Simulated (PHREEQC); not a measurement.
Part of a PHREEQC output (ion-association model, phreeqc.dat) (species under 1e-09 mol/kgw left out):

```
Initial solution 1.

-----------------------------Solution composition------------------------------

	Elements           Molality       Moles

	Ca                7.679e-04   7.679e-04
	Cl                1.679e-02   1.679e-02
	Cu(2)             1.423e-05   1.423e-05
	F                 3.018e-04   3.018e-04
	Fe(3)             4.826e-04   4.826e-04
	K                 3.884e-04   3.884e-04
	Mg                5.709e-03   5.709e-03
	Mn(2)             1.086e-03   1.086e-03
	Na                7.131e-02   7.131e-02
	S(6)              3.371e-02   3.371e-02
	Si                7.867e-05   7.867e-05

----------------------------Description of solution----------------------------

                                       pH  =   3.880
                                       pe  =  10.300
    Specific Conductance (µS/cm,  90°C)  = 19020
                        Density (g/cm³)  =   0.97015
                               Volume (L)  =   1.03672
                        Activity of water  =   0.998
                 Ionic strength (mol/kgw)  =   9.832e-02
                       Mass of water (kg)  =   1.000e+00
                 Total alkalinity (eq/kg)  =  -1.132e-03
                       Temperature (°C)  =  90.00
                  Electrical balance (eq)  =   3.945e-03
 Percent error, 100*(Cat-|An|)/(Cat+|An|)  =   2.75
                               Iterations  =  12
                                  Total H  = 1.110145e+02
                                  Total O  = 5.564218e+01

----------------------------Distribution of species----------------------------

                                               Log       Log       Log    mole V
   Species          Molality    Activity  Molality  Activity     Gamma  cm³/mol

   H+              1.635e-04   1.318e-04    -3.786    -3.880    -0.094      0.00
   OH-             4.054e-09   2.980e-09    -8.392    -8.526    -0.134     -4.59
   H2O             5.551e+01   9.979e-01     1.744    -0.001     0.000     18.66
Ca            7.679e-04
   Ca+2            4.482e-04   1.545e-04    -3.349    -3.811    -0.462    -18.03
   CaSO4           3.183e-04   3.256e-04    -3.497    -3.487     0.010      8.76
   CaHSO4+         1.373e-06   1.035e-06    -5.862    -5.985    -0.122     (0)
Cl            1.679e-02
   Cl-             1.678e-02   1.242e-02    -1.775    -1.906    -0.131     17.31
   MnCl+           1.082e-05   8.212e-06    -4.966    -5.086    -0.120      0.41
   CuCl+           1.527e-06   1.136e-06    -5.816    -5.945    -0.129     -7.47
   FeCl+2          8.152e-08   2.708e-08    -7.089    -7.567    -0.479     (0)
   MnCl2           4.354e-08   4.454e-08    -7.361    -7.351     0.010     44.58
   CuCl2           1.319e-08   1.349e-08    -7.880    -7.870     0.010     70.03
Cu(2)         1.423e-05
   Cu+2            6.976e-06   2.489e-06    -5.156    -5.604    -0.448    -27.72
   CuSO4           5.704e-06   5.834e-06    -5.244    -5.234     0.010     17.28
   CuCl+           1.527e-06   1.136e-06    -5.816    -5.945    -0.129     -7.47
   CuCl2           1.319e-08   1.349e-08    -7.880    -7.870     0.010     70.03
   CuF+            8.754e-09   6.604e-09    -8.058    -8.180    -0.122     (0)
F             3.018e-04
   F-              1.215e-04   8.936e-05    -3.915    -4.049    -0.134     -2.79
   HF              6.334e-05   6.479e-05    -4.198    -4.188     0.010     14.03
   FeF2+           3.762e-05   2.856e-05    -4.425    -4.544    -0.120     (0)
   FeF+2           1.282e-05   4.257e-06    -4.892    -5.371    -0.479     (0)
   MgF+            1.181e-05   8.874e-06    -4.928    -5.052    -0.124    -11.55
   FeF3            4.740e-06   4.849e-06    -5.324    -5.314     0.010     (0)
   NaF             2.578e-06   2.637e-06    -5.589    -5.579     0.010      8.56
   MnF+            1.321e-07   1.003e-07    -6.879    -6.999    -0.120     (0)
   HF2-            3.174e-08   2.395e-08    -7.498    -7.621    -0.122     22.45
   CuF+            8.754e-09   6.604e-09    -8.058    -8.180    -0.122     (0)
Fe(3)         4.826e-04
   Fe(OH)2+        3.731e-04   2.853e-04    -3.428    -3.545    -0.116     (0)
   FeOH+2          4.528e-05   1.504e-05    -4.344    -4.823    -0.479     (0)
   FeF2+           3.762e-05   2.856e-05    -4.425    -4.544    -0.120     (0)
   FeF+2           1.282e-05   4.257e-06    -4.892    -5.371    -0.479     (0)
   FeSO4+          4.968e-06   3.771e-06    -5.304    -5.423    -0.120     (0)
   FeF3            4.740e-06   4.849e-06    -5.324    -5.314     0.010     (0)
   Fe(OH)3         2.785e-06   2.849e-06    -5.555    -5.545     0.010     (0)
   Fe(SO4)2-       1.070e-06   8.069e-07    -5.971    -6.093    -0.122     (0)
   Fe+3            9.251e-08   1.330e-08    -7.034    -7.876    -0.842     (0)
   FeCl+2          8.152e-08   2.708e-08    -7.089    -7.567    -0.479     (0)
   Fe2(OH)2+4      6.103e-08   6.711e-10    -7.214    -9.173    -1.959     (0)
   FeHSO4+2        6.910e-09   2.238e-09    -8.161    -8.650    -0.490     (0)
K             3.884e-04
   K+              3.417e-04   2.521e-04    -3.466    -3.598    -0.132     10.36
   KSO4-           4.666e-05   3.569e-05    -4.331    -4.448    -0.116     34.06
Mg            5.709e-03
   MgSO4           4.112e-03   4.206e-03    -2.386    -2.376     0.010      7.11
   Mg+2            1.585e-03   5.717e-04    -2.800    -3.243    -0.443    -23.47
   MgF+            1.181e-05   8.874e-06    -4.928    -5.052    -0.124    -11.55
   MgOH+           2.497e-09   1.946e-09    -8.603    -8.711    -0.108     (0)
Mn(2)         1.086e-03
   MnSO4           6.199e-04   6.341e-04    -3.208    -3.198     0.010      7.65
   Mn+2            4.547e-04   1.623e-04    -3.342    -3.790    -0.448    -19.29
   MnCl+           1.082e-05   8.212e-06    -4.966    -5.086    -0.120      0.41
   MnF+            1.321e-07   1.003e-07    -6.879    -6.999    -0.120     (0)
   MnCl2           4.354e-08   4.454e-08    -7.361    -7.351     0.010     44.58
   MnOH+           3.223e-09   2.447e-09    -8.492    -8.611    -0.120     (0)
Na            7.131e-02
   Na+             6.756e-02   5.128e-02    -1.170    -1.290    -0.120      0.60
   NaSO4-          3.742e-03   2.862e-03    -2.427    -2.543    -0.116     10.67
   NaF             2.578e-06   2.637e-06    -5.589    -5.579     0.010      8.56
S(6)          3.371e-02
   SO4-2           2.412e-02   7.940e-03    -1.618    -2.100    -0.483     16.03
   MgSO4           4.112e-03   4.206e-03    -2.386    -2.376     0.010      7.11
   NaSO4-          3.742e-03   2.862e-03    -2.427    -2.543    -0.116     10.67
   HSO4-           7.387e-04   5.573e-04    -3.132    -3.254    -0.122     41.54
   MnSO4           6.199e-04   6.341e-04    -3.208    -3.198     0.010      7.65
   CaSO4           3.183e-04   3.256e-04    -3.497    -3.487     0.010      8.76
   KSO4-           4.666e-05   3.569e-05    -4.331    -4.448    -0.116     34.06
   CuSO4           5.704e-06   5.834e-06    -5.244    -5.234     0.010     17.28
   FeSO4+          4.968e-06   3.771e-06    -5.304    -5.423    -0.120     (0)
   CaHSO4+         1.373e-06   1.035e-06    -5.862    -5.985    -0.122     (0)
   Fe(SO4)2-       1.070e-06   8.069e-07    -5.971    -6.093    -0.122     (0)
   FeHSO4+2        6.910e-09   2.238e-09    -8.161    -8.650    -0.490     (0)
Si            7.867e-05
   H4SiO4          7.867e-05   8.047e-05    -4.104    -4.094     0.010     49.08

------------------------------Saturation indices-------------------------------

  Phase               SI** log IAP   log K(363 K,   1 atm)

  Chalcedony       -1.16     -4.09   -2.93  SiO2
  Chrysotile      -20.18      5.36   25.54  Mg3Si2O5(OH)4
  Fe(OH)3(a)       -1.13      3.76    4.89  Fe(OH)3
  Fluorite         -1.72    -11.91  -10.18  CaF2
  Goethite          6.66      3.76   -2.90  FeOOH
  Gypsum           -1.12     -5.91   -4.79  CaSO4:2H2O
  H2(g)           -28.62    -31.74   -3.12  H2
  H2O(g)           -0.17     -0.00    0.16  H2O
  Halite           -4.81     -3.20    1.61  NaCl
  Hausmannite      -7.56     40.27   47.83  Mn3O4
  Hematite         15.58      7.52   -8.05  Fe2O3
  Jarosite-K        5.16     -8.15  -13.31  KFe3(SO4)2(OH)6
  Manganite        -7.19     18.15   25.34  MnOOH
  O2(g)            -8.56    -11.68   -3.11  O2
  Pyrochroite     -11.23      3.97   15.20  Mn(OH)2
  Pyrolusite       -0.51     32.33   32.84  MnO2:H2O
  Quartz           -0.90     -4.09   -3.19  SiO2
  Sepiolite       -17.60     -3.25   14.36  Mg2Si3O7.5OH:3H2O
  Sepiolite(d)    -21.91     -3.25   18.66  Mg2Si3O7.5OH:3H2O
  SiO2(a)          -1.82     -4.09   -2.27  SiO2
  Sylvite          -6.67     -5.50    1.17  KCl
  Talc            -18.14     -2.82   15.32  Mg3Si4O10(OH)2

**For a gas, SI = log10(fugacity). Fugacity = pressure * phi / 1 atm.
  For ideal gases, phi = 1.
```

Question: What share of the Mg does its main species hold, and what mean charge does dissolved Mg carry?

Answer: MgSO4 holds 72 % of the Mg; over all its species the charge per Mg is 0.56.

No solid was allowed to form. The solution is supersaturated, for example in Jarosite-K, Hematite (slow to form), so a real one may precipitate; this is no full list. Away from 25 °C the constants follow the database's enthalpies or fits; those with neither stay at their 25 °C values. SiF6-2 is the database's only silicon fluoride. Fluoro complexes past AlF4- and FeF3 are missing from the database. Rows of some solids may be left out of the saturation table. Solids whose constants lack an enthalpy keep their 25 °C log K in the table.
